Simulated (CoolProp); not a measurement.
CF3OCH3 (HFE-143m) along the isotherm 420 K: fugacity coefficient from the reference equation and from simpler models built on Tc = 377.9 K, pc = 3.645 MPa, ω = 0.289; each cubic takes its own stable root.

Model: reference Helmholtz-energy equation of state, Akasaka 2012, in CoolProp.

```csv
p (MPa),phase,reference
0.655,gas,0.9551
1.31,gas,0.9112
1.96,gas,0.8687
2.62,gas,0.8264
3.27,gas,0.7857
3.93,supercritical,0.7453
4.58,supercritical,0.7063
5.24,supercritical,0.6676
5.89,supercritical,0.6308
6.55,supercritical,0.5957
7.2,supercritical,0.5642
```

### Question
How far does each simpler model (van der Waals, Soave-Redlich-Kwong) lie from the reference over these 11 states: mean and median of the absolute difference, and the worst?

### Answer
- van der Waals: mean 0.8 %, median 0.8 %, worst +1.5 % at 420 K and 3.27 MPa
- Soave-Redlich-Kwong: mean 2.7 %, median 2.4 %, worst +5.9 % at 420 K and 7.2 MPa
